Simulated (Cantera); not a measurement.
**Premixed flame**

A freely propagating, adiabatic, planar premixed flame of 8.70 % C2H6, 25.4 % O2, 65.9 % N2, equivalence ratio 1.2, unburnt at 498 K and 143 Torr; mixture-averaged transport, grid criteria slope 0.08 and curve 0.16, no radiation.

Detailed kinetics in Cantera: GRI-Mech 3.0 (53 species, 325 reactions). Burning velocities carry a grid error of a few per cent, more on coarse grids.

| z (mm) | T (K) | u (m/s) | x C2H6 | x O2 | x CO2 | x HCN | x CH3 | x CH2O |
|---|---|---|---|---|---|---|---|---|
| -3.08 | 498 | 1.79 | 0.0868 | 0.254 | 2.25e-8 | <1e-8 | <1e-8 | 3.64e-8 |
| -2.05 | 499 | 1.79 | 0.0866 | 0.253 | 7.59e-7 | <1e-8 | 1.21e-7 | 1.14e-6 |
| -1.54 | 504 | 1.82 | 0.0861 | 0.251 | 8.35e-6 | <1e-8 | 9.51e-7 | 1.15e-5 |
| -1.03 | 562 | 2.06 | 0.0838 | 0.244 | 0.000171 | 1.29e-7 | 2.48e-5 | 0.000187 |
| -0.513 | 1047 | 4.01 | 0.0596 | 0.195 | 0.00347 | 2.39e-6 | 0.00223 | 0.00213 |
| -0.257 | 1527 | 6.08 | 0.0233 | 0.138 | 0.00984 | 6.65e-6 | 0.00908 | 0.00275 |
| 0 | 1947 | 7.98 | 0.00169 | 0.0795 | 0.0204 | 1.38e-5 | 0.00678 | 0.00137 |
| 0.257 | 2151 | 8.88 | 1.42e-5 | 0.0429 | 0.0328 | 1.61e-5 | 0.00126 | 0.000321 |
| 0.513 | 2208 | 9.11 | 3.15e-8 | 0.0260 | 0.0442 | 1.07e-5 | 0.000141 | 4.48e-5 |
| 1.03 | 2231 | 9.16 | <1e-8 | 0.0162 | 0.0589 | 2.69e-6 | 1.20e-6 | 4.14e-7 |
| 2.05 | 2247 | 9.19 | <1e-8 | 0.0135 | 0.0681 | 1.79e-7 | <1e-8 | <1e-8 |
| 4.11 | 2265 | 9.24 | <1e-8 | 0.0128 | 0.0703 | <1e-8 | <1e-8 | <1e-8 |
| 8.22 | 2293 | 9.34 | <1e-8 | 0.0120 | 0.0710 | <1e-8 | <1e-8 | <1e-8 |
x: mole fraction of selected species; z is measured from the peak of heat release.

```json
{
 "laminar_burning_velocity": "178 cm/s",
 "thermal_thickness": "1.03 mm",
 "peak x(HCN)": "1.65e-5",
 "peak x(CH3)": "0.0101",
 "peak x(CH2O)": "0.00282",
 "grid_points": "150"
}
```
